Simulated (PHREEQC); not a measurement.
Synthetic water in mg/L, 25 °C, pH 5.98, pe 11:

```json
[
 {"constituent": "Na", "mg/L": "0.38"},
 {"constituent": "K", "mg/L": "0.385"},
 {"constituent": "Ca", "mg/L": "0.561"},
 {"constituent": "Mg", "mg/L": "0.0246"},
 {"constituent": "Cl", "mg/L": "0.96"},
 {"constituent": "S(6) as SO4", "mg/L": "0.442"},
 {"constituent": "Alkalinity as HCO3", "mg/L": "1.22"},
 {"constituent": "Cu(2)", "mg/L": "0.00754"},
 {"constituent": "Zn", "mg/L": "0.00069"},
 {"constituent": "Ba", "mg/L": "0.00147"},
 {"constituent": "Br", "mg/L": "0.0829"},
 {"constituent": "Sr", "mg/L": "0.00081"},
 {"constituent": "F", "mg/L": "0.00262"}
]
```

Valence states are taken as typed.

Equilibrium calculation in PHREEQC: ion-association model, wateq4f.dat.

| quantity | before | after |
|---|---|---|
| CO2 (mol/kgw) | 4.90e-5 | 0.000163 |
| HCO3- (mol/kgw) | 2.10e-5 | 2.32e-5 |
| Cu+2 (mol/kgw) | 1.14e-7 | 1.17e-7 |
| CaSO4 (mol/kgw) | 1.18e-8 | 1.18e-8 |
| CaHCO3+ (mol/kgw) | 3.60e-9 | 3.97e-9 |
| Cu(OH)2 (mol/kgw) | 2.08e-9 | 2.34e-10 |
| SI of Tenorite (CuO) | -2.62 | -3.57 |
| SI of Barite (BaSO4) | -3.38 | -3.38 |

Problem. Which change was made?
A) pH from 5.98 to 5.5 at the same alkalinity
B) all concentrations times 3 at the same typed pH
C) Ba from 0.00147 to 0.00441 mg/L
D) F from 0.00262 to 0.00524 mg/L

Solution. A, pH from 5.98 to 5.5 at the same alkalinity

No solid was allowed to form.
